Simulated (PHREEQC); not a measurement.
PHREEQC input (ion-association model, wateq4f.dat):

```
SOLUTION_SPECIES
  PO4-3 + 3H+ = H3PO4  # constants of phreeqc.dat
    -log_k 21.721
    -delta_h -10.1 kJ
SOLUTION 1
  temp 25
  units mmol/kgw
  pH 7 charge
  P 10
  Si 0.028
END
```

Output:

```
Initial solution 1.

-----------------------------Solution composition------------------------------

	Elements           Molality       Moles

	P                 1.000e-02   1.000e-02
	Si                2.800e-05   2.800e-05

----------------------------Description of solution----------------------------

                                       pH  =   2.270      Charge balance
                                       pe  =   4.000
                        Activity of water  =   1.000
                 Ionic strength (mol/kgw)  =   5.780e-03
                       Mass of water (kg)  =   1.000e+00
                 Total alkalinity (eq/kg)  =  -1.000e-02
                       Temperature (°C)  =  25.00
                  Electrical balance (eq)  =   3.723e-17
 Percent error, 100*(Cat-|An|)/(Cat+|An|)  =   0.00
                               Iterations  =   9
                                  Total H  = 1.110425e+02
                                  Total O  = 5.554633e+01

----------------------------Distribution of species----------------------------

                                               Log       Log       Log    mole V
   Species          Molality    Activity  Molality  Activity     Gamma  cm³/mol

   H+              5.780e-03   5.373e-03    -2.238    -2.270    -0.032      0.00
   OH-             2.022e-12   1.863e-12   -11.694   -11.730    -0.036     (0)
   H2O             5.551e+01   9.997e-01     1.744    -0.000     0.000     18.07
H(0)          4.082e-16
   H2              2.041e-16   2.044e-16   -15.690   -15.690     0.001     (0)
O(0)          0.000e+00
   O2              0.000e+00   0.000e+00   -61.002   -61.001     0.001     (0)
P             1.000e-02
   H2PO4-          5.779e-03   5.342e-03    -2.238    -2.272    -0.034     (0)
   H3PO4           4.221e-03   4.226e-03    -2.375    -2.374     0.001     (0)
   HPO4-2          8.479e-08   6.173e-08    -7.072    -7.210    -0.138     (0)
   PO4-3           1.058e-17   5.179e-18   -16.976   -17.286    -0.310     (0)
Si            2.800e-05
   H4SiO4          2.800e-05   2.804e-05    -4.553    -4.552     0.001     (0)
   H3SiO4-         8.344e-13   7.694e-13   -12.079   -12.114    -0.035     (0)
   H2SiO4-2        1.334e-23   9.740e-24   -22.875   -23.011    -0.137     (0)

------------------------------Saturation indices-------------------------------

  Phase               SI** log IAP   log K(298 K,   1 atm)

  Chalcedony       -1.00     -4.55   -3.55  SiO2
  Cristobalite     -0.97     -4.55   -3.59  SiO2
  H2(g)           -12.54    -15.69   -3.15  H2
  H2O(g)           -1.51     -0.00    1.51  H2O
  O2(g)           -58.11    -61.00   -2.89  O2
  Quartz           -0.57     -4.55   -3.98  SiO2
  Silicagel        -1.53     -4.55   -3.02  SiO2
  SiO2(a)          -1.84     -4.55   -2.71  SiO2

**For a gas, SI = log10(fugacity). Fugacity = pressure * phi / 1 atm.
  For ideal gases, phi = 1.
```

No solid was allowed to form. Complexes and solids missing from the database can't appear. H3PO4, which wateq4f.dat lacks, is added to it with the constant of phreeqc.dat. Rows of some solids may be left out of the saturation table. The pe isn't typed and stays at its default of 4, so the indices of metals, sulfur and redox gases mean little.
